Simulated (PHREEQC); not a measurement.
# Hard or scaling water

Make-up at 20 °C: 0.11 mol BaCl2, 0.00029 mol Na2SO4 and 0.015 mol KCl per kg of water. Closed to the air; pH follows from the charge balance.

All values are PHREEQC results (ion-association model with the Debye-Hückel limiting law, phreeqc.dat), not measurements.

Task: Give the saturation index SI = log(IAP/K) of Barite (BaSO4), Sylvite (KCl), before anything precipitates. Which could form?

Result: Barite +2.93; Sylvite -3.92. Supersaturated: Barite.
